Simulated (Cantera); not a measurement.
## Reactions in the system C-H-K-O

Cantera with NASA thermochemical tables; ideal gases at 1 bar, condensed phases pure. Values are per mole of reaction as written; species without (g) are pure solids or liquids, kept so even where they would boil at 1 bar.

3 K2CO3 + C2H6(g) = 5 C + 3 O(g) + 6 KOH(g)

| T (K) | ΔH° (kJ) | ΔS° (J/K) | ΔG° (kJ) | log10 K |
|---|---|---|---|---|
| 450 | 2883.9 | 1228.8 | 2330.9 | -270.56 |
| 525 | 2880.5 | 1221.8 | 2239.0 | -222.77 |
| 600 | 2875.4 | 1212.8 | 2147.7 | -186.97 |
| 675 | 2868.8 | 1202.4 | 2057.1 | -159.19 |
| 750 | 2860.5 | 1190.9 | 1967.4 | -137.02 |
| 825 | 2850.7 | 1178.4 | 1878.5 | -118.94 |
| 900 | 2839.4 | 1165.3 | 1790.6 | -103.92 |
